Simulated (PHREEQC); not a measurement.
Consider water at 25 °C with 0.67 mol/kgw NH3, 0.0014 mol/kgw H4SiO4 and 0.00055 mol/kgw K3PO4. Closed to the air; pH follows from the charge balance.

The numbers come from PHREEQC with the ion-association model, phreeqc.dat.

### Question
Give the saturation index SI = log(IAP/K) of Quartz (SiO2), Chalcedony (SiO2), before anything precipitates. Which could form?

### Answer
Quartz -0.57; Chalcedony -1.00. All of them are undersaturated. (pH 11.48.)
